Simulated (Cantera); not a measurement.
Mixture: C₂H₄ : O₂ : N₂ = 1 : 1.43 : 7.86 (molar parts), equivalence ratio 2.1, at 0.987 atm, adiabatic and at constant pressure. Ignition delay is the time to a rise of 400 K.

Model: GRI-Mech 3.0 (53 species, 325 reactions), integrated in Cantera. GRI-Mech 3.0 was tuned for natural gas; its chemistry of ethylene as a main component is partial and can be far from experiment. Where the delays flatten at high temperature, the 400 K rule measures the pace of heat release, not the induction time.

What does this change do: pressure from 0.987 atm to 15.8 atm?


```
quantity                                               before       after
--------------------------------------------------  ---------  ----------
delay at 1300 K                                      0.119 ms    0.110 ms
delay at 1350 K                                       76.7 µs     40.2 µs
delay at 1400 K                                       55.0 µs     16.4 µs
delay at 1450 K                                       42.1 µs     7.84 µs
delay at 1500 K                                       33.6 µs     4.54 µs
delay at 1550 K                                       27.6 µs     3.05 µs
apparent activation energy between 1450 and 1550 K  78 kJ/mol  180 kJ/mol
```
The pressure lies above the range GRI-Mech 3.0 was tuned for (to about 10 atm).

What does this change do: O2 1.43 to 2.3 parts?


```tsv
quantity	before	after
delay at 1300 K	0.119 ms	99.2 µs
delay at 1350 K	76.7 µs	65.1 µs
delay at 1400 K	55.0 µs	46.9 µs
delay at 1450 K	42.1 µs	35.8 µs
delay at 1500 K	33.6 µs	28.4 µs
delay at 1550 K	27.6 µs	23.1 µs
apparent activation energy between 1450 and 1550 K	78 kJ/mol	82 kJ/mol
```
